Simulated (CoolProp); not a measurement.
The fluid at 293.15 K and 1.51 MPa is throttled through a valve to 0.222 MPa with no heat exchange. The same conditions are run with several fluids, on thermodynamics alone (safety and materials aside).

Computed with CoolProp (reference Helmholtz-energy equation of state of each fluid (the fluoroketone C6F12O (FK-5-1-12): McLinden 2015; trans-2-butene: Lemmon 2005; R113: Marx 1992; R22: Kamei 1995; R1234yf: Lemmon 2022)).

```json
[
 {"fluid": "the fluoroketone C6F12O (FK-5-1-12)", "temperature change (K)": "+0.3", "final phase": "liquid", "final density (kg/m³)": "1620"},
 {"fluid": "trans-2-butene", "temperature change (K)": "+0.4", "final phase": "liquid", "final density (kg/m³)": "604"},
 {"fluid": "R113", "temperature change (K)": "+0.5", "final phase": "liquid", "final density (kg/m³)": "1570"},
 {"fluid": "R22", "temperature change (K)": "-42.6", "final phase": "two-phase, vapour fraction 0.225", "final density (kg/m³)": "42.6"},
 {"fluid": "R1234yf", "temperature change (K)": "-30.0", "final phase": "two-phase, vapour fraction 0.233", "final density (kg/m³)": "52.1"}
]
```
